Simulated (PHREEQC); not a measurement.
Predominance of Ag at 25 °C: total Ag 0.003 mol/kgw, F 0.0017, in an inert sodium salt; pH is set by adding NaOH or an inert acid, and the ionic strength runs from 0.026 to 0.16 mol/kgw over the map. No CO2 enters from the air. The second axis is pe, inside the stability field of water, with full redox equilibrium. Only these solids could form: Ag2O, AgMetal.  Each point names the form that holds most of the Ag.

The numbers come from PHREEQC with the ion-association model, wateq4f.dat.

Which form predominates at each of these points? (1) pH 5, pe 12 (Eh 0.71 V); (2) pH 7, pe 12 (Eh 0.71 V); (3) pH 3, pe -1 (Eh -0.06 V); (4) pH 11, pe -4 (Eh -0.24 V).

(1) Ag+; (2) Ag+; (3) AgMetal (solid); (4) AgMetal (solid).

Phases and species missing from the database can't appear, and slow reactions may keep a real system off this map.
